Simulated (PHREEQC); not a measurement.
PHREEQC input (ion-association model, phreeqc.dat):

```
SOLUTION 1
  temp 25
  units mmol/kgw
  pH 7 charge
  F 22.13
  N(-3) 0.13
  Si 0.41
  K 0.82
END
```

Output:

```
Initial solution 1.

-----------------------------Solution composition------------------------------

	Elements           Molality       Moles

	F                 2.213e-02   2.213e-02
	K                 8.200e-04   8.200e-04
	N(-3)             1.300e-04   1.300e-04
	Si                4.100e-04   4.100e-04

----------------------------Description of solution----------------------------

                                       pH  =   2.482      Charge balance
                                       pe  =   4.000
    Specific Conductance (µS/cm,  25°C)  = 1418
                        Density (g/cm³)  =   0.99730
                               Volume (L)  =   1.00319
                        Activity of water  =   1.000
                 Ionic strength (mol/kgw)  =   4.890e-03
                       Mass of water (kg)  =   1.000e+00
                 Total alkalinity (eq/kg)  =  -2.118e-02
                       Temperature (°C)  =  25.00
                  Electrical balance (eq)  =  -6.899e-13
 Percent error, 100*(Cat-|An|)/(Cat+|An|)  =  -0.00
                               Iterations  =   9
                                  Total H  = 1.110325e+02
                                  Total O  = 5.550622e+01

----------------------------Distribution of species----------------------------

                                               Log       Log       Log    mole V
   Species          Molality    Activity  Molality  Activity     Gamma  cm³/mol

   H+              3.530e-03   3.298e-03    -2.452    -2.482    -0.030      0.00
   OH-             3.310e-12   3.068e-12   -11.480   -11.513    -0.033     -4.07
   H2O             5.551e+01   9.996e-01     1.744    -0.000     0.000     18.07
F             2.213e-02
   HF              1.580e-02   1.582e-02    -1.801    -1.801     0.000     12.50
   F-              3.451e-03   3.198e-03    -2.462    -2.495    -0.033     -1.28
   SiF6-2          4.100e-04   3.054e-04    -3.387    -3.515    -0.128     42.72
   HF2-            2.092e-04   1.941e-04    -3.679    -3.712    -0.033     22.10
H(0)          1.538e-16
   H2              7.691e-17   7.700e-17   -16.114   -16.114     0.000     28.61
K             8.200e-04
   K+              8.200e-04   7.601e-04    -3.086    -3.119    -0.033      9.04
N(-3)         1.300e-04
   NH4+            1.300e-04   1.203e-04    -3.886    -3.920    -0.034     18.00
   NH3             2.076e-11   2.079e-11   -10.683   -10.682     0.000     24.42
O(0)          0.000e+00
   O2              0.000e+00   0.000e+00   -60.154   -60.153     0.000     30.40
Si            4.100e-04
   SiF6-2          4.100e-04   3.054e-04    -3.387    -3.515    -0.128     42.72
   H4SiO4          1.589e-09   1.591e-09    -8.799    -8.798     0.000     52.08
   H3SiO4-         7.669e-17   7.113e-17   -16.115   -16.148    -0.033     28.01
   H2SiO4-2        1.965e-27   1.467e-27   -26.707   -26.834    -0.127     (0)

------------------------------Saturation indices-------------------------------

  Phase               SI** log IAP   log K(298 K,   1 atm)

  Chalcedony       -5.25     -8.80   -3.55  SiO2
  H2(g)           -13.01    -16.11   -3.10  H2
  H2O(g)           -1.50     -0.00    1.50  H2O
  NH3(g)          -12.48    -10.68    1.80  NH3
  O2(g)           -57.26    -60.15   -2.89  O2
  Quartz           -4.82     -8.80   -3.98  SiO2
  SiO2(a)          -6.09     -8.80   -2.71  SiO2

**For a gas, SI = log10(fugacity). Fugacity = pressure * phi / 1 atm.
  For ideal gases, phi = 1.
```

This is a speciation only: nothing precipitates in the calculation. SiF6-2 is the database's only silicon fluoride. Rows of some solids may be left out of the saturation table. The pe isn't typed and stays at its default of 4, so the indices of metals, sulfur and redox gases mean little. The printed conductance leaves out ions that have no diffusion coefficient in the database.
